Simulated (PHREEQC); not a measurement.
3.8 g of hydrous ferric oxide (600 m²/g; 0.2 weak and 0.005 strong sites per Fe, Dzombak-Morel constants, diffuse double layer) in 1 kg of water with 0.3 mol/kgw of an inert sodium salt and 0.0069 mol/kgw Na2SO4 and 0.00028 mol/kgw NaAsO2, at 25 °C; the pH is set by adding NaOH or the inert anion's acid. No oxygen is let in. No CO2 enters from the air. No solid was allowed to form.

The numbers come from PHREEQC with the ion-association model, wateq4f.dat.

| pH | S sorbed (%) | As sorbed (%) | surface charge σ (C/m²) | surface potential ψ (mV) |
|---|---|---|---|---|
| 3 | 41.4 | 54.9 | 0.122 | 70 |
| 3.5 | 41.0 | ? | ? | 70 |
| 4 | 40.5 | 92.1 | 0.119 | 69 |
| 4.5 | 39.6 | 97.3 | 0.117 | 69 |
| 5 | 37.3 | 99.0 | 0.112 | 67 |
| 5.5 | 32.7 | 99.6 | 0.101 | ? |
| 6.5 | 17.2 | 99.9 | ? | 46 |
| 7 | ? | 99.9 | 0.049 | ? |
| 7.5 | 3.7 | 99.9 | 0.028 | 21 |
| 8 | 1.0 | 99.9 | 0.004 | 3 |
| 8.5 | 0.2 | 99.9 | -0.022 | -17 |
| 9 | 0.0 | 99.9 | -0.052 | -37 |

Question: Fill in the missing entries.

Answer: 
- 3.5, As sorbed (%): 79.0
- 3.5, surface charge σ (C/m²): 0.120
- 5.5, surface potential ψ (mV): 62
- 6.5, surface charge σ (C/m²): 0.068
- 7, S sorbed (%): 9.3
- 7, surface potential ψ (mV): 35

The oxide is taken as insoluble; below pH 4 it would dissolve.
